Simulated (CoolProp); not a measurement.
A single-stage vapour-compression cycle with the fluid: evaporating at 298.15 K (dew point), condensing at 336.15 K (bubble point), superheat 2 K, subcooling 5 K, compressor efficiency 0.65, no pressure losses. The same conditions are run with several fluids, on thermodynamics alone (safety and materials aside).

The numbers come from the reference Helmholtz-energy equation of state of each fluid (R1234ze(E): Thol 2016; isobutene: Lemmon 2005; n-perfluoropentane: Gao 2022; propane: Lemmon 2009; chlorine: Thol 2021; n-butane: Bücker 2006) in CoolProp.

```json
[
 {"fluid": "R1234ze(E)", "cooling COP": "4.13", "pressure ratio": "2.75", "discharge temperature (K)": "344.7", "refrigerating effect (kJ/kg)": "121", "volumetric capacity (kJ/m³)": "3150"},
 {"fluid": "isobutene", "cooling COP": "4.40", "pressure ratio": "2.75", "discharge temperature (K)": "346.0", "refrigerating effect (kJ/kg)": "[?]", "volumetric capacity (kJ/m³)": "2110"},
 {"fluid": "n-perfluoropentane", "cooling COP": "3.93", "pressure ratio": "3.49", "discharge temperature (K)": "336.1", "refrigerating effect (kJ/kg)": "57.8", "volumetric capacity (kJ/m³)": "606"},
 {"fluid": "propane", "cooling COP": "[?]", "pressure ratio": "[?]", "discharge temperature (K)": "349.9", "refrigerating effect (kJ/kg)": "[?]", "volumetric capacity (kJ/m³)": "4960"},
 {"fluid": "chlorine", "cooling COP": "[?]", "pressure ratio": "2.48", "discharge temperature (K)": "405.3", "refrigerating effect (kJ/kg)": "215", "volumetric capacity (kJ/m³)": "5300"},
 {"fluid": "n-butane", "cooling COP": "4.40", "pressure ratio": "[?]", "discharge temperature (K)": "[?]", "refrigerating effect (kJ/kg)": "[?]", "volumetric capacity (kJ/m³)": "1720"}
]
```

### Question
What belongs in the gaps?

### Answer

- isobutene, refrigerating effect (kJ/kg): 280
- propane, cooling COP: 3.98
- propane, pressure ratio: 2.36
- propane, refrigerating effect (kJ/kg): 244
- chlorine, cooling COP: 4.39
- n-butane, pressure ratio: 2.82
- n-butane, discharge temperature (K): 342.9
- n-butane, refrigerating effect (kJ/kg): 281

The compression ends wet for: n-perfluoropentane.
